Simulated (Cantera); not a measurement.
Predominance diagram of Al at 627 °C against the partial pressures of O₂ and N₂ (log10, bar). Cantera with NASA thermochemical tables; ideal gases at 1 bar, condensed phases pure. Candidates: Al(s), AlN(s), Al₂O₃(s). Only these pure phases compete in this equilibrium. 

### Question
Which phase is stable at these pairs, and which metal-bearing vapour leads over it? (-23.2, -4.1); (-33.9, -17.6); (-15.1, -13.6); (-15.1, -1.4); (-12.4, -1.4); (-25.8, -4.1); (-41.9, 0)

### Answer
```
log p(O₂)  log p(N₂)     phase  chief vapour  log p (bar)
---------  ---------  --------  ------------  -----------
-23.2           -4.1  Al₂O₃(s)           AlO        -34.2
-33.9          -17.6  Al₂O₃(s)            Al        -27.2
-15.1          -13.6  Al₂O₃(s)           AlO        -36.2
-15.1           -1.4  Al₂O₃(s)           AlO        -36.2
-12.4           -1.4  Al₂O₃(s)           AlO        -36.9
-25.8           -4.1  Al₂O₃(s)            Al        -33.2
-41.9              0    AlN(s)            Al        -25.1
```
